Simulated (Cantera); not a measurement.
## Adiabatic ignition

An adiabatic, constant-pressure homogeneous reactor starts with C2H4 : O2 : N2 = 1 : 2.14 : 6.86 (molar parts), equivalence ratio 1.4, at 1200 K and 26000 Pa.

Model: GRI-Mech 3.0 (53 species, 325 reactions), integrated in Cantera. GRI-Mech 3.0 was tuned for natural gas; its chemistry of ethylene as a main component is partial and can be far from experiment.

```json
[
 {"t (s)": "4.00e-6", "T (K)": "1200", "x C2H4": "0.100", "x O2": "0.214", "x N2O": "<1e-12", "x O": "<1e-12", "x H": "<1e-12", "x OH": "<1e-12", "x NO": "<1e-12"},
 {"t (s)": "1.39e-5", "T (K)": "1200", "x C2H4": "0.100", "x O2": "0.214", "x N2O": "<1e-12", "x O": "<1e-12", "x H": "1.60e-12", "x OH": "<1e-12", "x NO": "<1e-12"},
 {"t (s)": "4.85e-5", "T (K)": "1200", "x C2H4": "0.100", "x O2": "0.214", "x N2O": "<1e-12", "x O": "1.07e-12", "x H": "8.97e-12", "x OH": "1.98e-12", "x NO": "<1e-12"},
 {"t (s)": "0.000169", "T (K)": "1200", "x C2H4": "0.1000", "x O2": "0.214", "x N2O": "<1e-12", "x O": "3.92e-11", "x H": "3.30e-10", "x OH": "7.44e-11", "x NO": "<1e-12"},
 {"t (s)": "0.000587", "T (K)": "1256", "x C2H4": "0.0916", "x O2": "0.203", "x N2O": "1.39e-10", "x O": "9.43e-5", "x H": "0.000443", "x OH": "0.000460", "x NO": "1.46e-10"},
 {"t (s)": "0.00204", "T (K)": "2672", "x C2H4": "<1e-12", "x O2": "0.00767", "x N2O": "7.85e-8", "x O": "0.00739", "x H": "0.0280", "x OH": "0.0178", "x NO": "0.00115"},
 {"t (s)": "0.00711", "T (K)": "2713", "x C2H4": "<1e-12", "x O2": "0.00636", "x N2O": "1.13e-7", "x O": "0.00601", "x H": "0.0246", "x OH": "0.0167", "x NO": "0.00388"},
 {"t (s)": "0.0248", "T (K)": "2711", "x C2H4": "<1e-12", "x O2": "0.00616", "x N2O": "1.22e-7", "x O": "0.00586", "x H": "0.0244", "x OH": "0.0164", "x NO": "0.00488"},
 {"t (s)": "0.0862", "T (K)": "2711", "x C2H4": "<1e-12", "x O2": "0.00616", "x N2O": "1.22e-7", "x O": "0.00586", "x H": "0.0244", "x OH": "0.0164", "x NO": "0.00488"},
 {"t (s)": "0.300", "T (K)": "2711", "x C2H4": "<1e-12", "x O2": "0.00616", "x N2O": "1.22e-7", "x O": "0.00586", "x H": "0.0244", "x OH": "0.0164", "x NO": "0.00488"}
]
```
x: mole fraction; the columns are a selection and need not sum to one.

```json
{
 "time_of_steepest_temperature_rise": "0.654 ms",
 "temperature at 0.300 s": "2711 K",
 "equilibrium_temperature": "2711 K",
 "x(C2H4) at 0.300 s": "<1e-12 (gas-phase equilibrium <1e-12)",
 "x(O2) at 0.300 s": "0.00616 (gas-phase equilibrium 0.00616)",
 "x(N2O) at 0.300 s": "1.22e-7 (gas-phase equilibrium 1.22e-7)"
}
```
